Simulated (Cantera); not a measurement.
Input: 1 mol CHF3, 0.28 mol F2, 0.086 mol H2, at 352 °C and 0.0248 Torr.

These are equilibrium values from Cantera (NASA tables, ideal gas, pure condensed phases), not measurements of a reactor. Candidate condensed phases: C, C6H6, C7H8, C8H18; 95 gas species. Condensed phases not in the tables: fluorocarbon polymer. Gases not in the tables: C2F6 and larger saturated fluorocarbons. Equilibrium is a limit: real reactors are often held back by kinetics, nucleation or transport.

Base state: HF 0.663, CF4 0.337 (mole fractions); condensed: C(graphite).

Task: What changes in the equilibrium state with this change: temperature from 352 °C to 2600 °C?

Result: 
```csv
species,before,after
F,<1e-9,0.628
H,<1e-9,0.167
C,<1e-9,0.0943
HF,0.663,0.0644
CF4,0.337,<1e-9
C3,<1e-9,0.0233
CF,<1e-9,0.0119
C2,<1e-9,0.0107
H2,<1e-9,8.35e-5
C2H,<1e-9,4.72e-5
CF2,<1e-9,3.27e-5
C5,<1e-9,1.34e-5
C4,<1e-9,1.17e-5
"C(graphite), mol",0.403,0
```
